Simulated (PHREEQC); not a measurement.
PHREEQC input (ion-association model, wateq4f.dat):

```
SOLUTION 1
  temp 33
  units mmol/kgw
  pH 7 charge
  I 7.2
END
```

Output (species under 1e-12 mol/kgw left out):

```
Initial solution 1.

-----------------------------Solution composition------------------------------

	Elements           Molality       Moles

	I                 7.200e-03   7.200e-03

----------------------------Description of solution----------------------------

                                       pH  =   2.178      Charge balance
                                       pe  =   4.000
                        Activity of water  =   1.000
                 Ionic strength (mol/kgw)  =   7.200e-03
                       Mass of water (kg)  =   1.000e+00
                 Total alkalinity (eq/kg)  =  -7.200e-03
                       Temperature (°C)  =  33.00
                  Electrical balance (eq)  =   2.174e-15
 Percent error, 100*(Cat-|An|)/(Cat+|An|)  =   0.00
                               Iterations  =  10
                                  Total H  = 1.110196e+02
                                  Total O  = 5.550622e+01

----------------------------Distribution of species----------------------------

                                               Log       Log       Log    mole V
   Species          Molality    Activity  Molality  Activity     Gamma  cm³/mol

   H+              7.200e-03   6.642e-03    -2.143    -2.178    -0.035      0.00
   OH-             2.953e-12   2.693e-12   -11.530   -11.570    -0.040     (0)
   H2O             5.551e+01   9.998e-01     1.744    -0.000     0.000     18.11
I             7.200e-03
   I-              7.200e-03   6.576e-03    -2.143    -2.182    -0.039     (0)

------------------------------Saturation indices-------------------------------

  Phase               SI** log IAP   log K(306 K,   1 atm)

  H2(g)           -12.36    -15.54   -3.18  H2
  H2O(g)           -1.31     -0.00    1.31  H2O
  O2(g)           -55.84    -58.79   -2.95  O2

**For a gas, SI = log10(fugacity). Fugacity = pressure * phi / 1 atm.
  For ideal gases, phi = 1.
```

This is a speciation only: nothing precipitates in the calculation. Complexes and solids missing from the database can't appear. Rows of some solids may be left out of the saturation table. The pe isn't typed and stays at its default of 4, so the indices of metals, sulfur and redox gases mean little. Solids whose constants lack an enthalpy keep their 25 °C log K in the table.
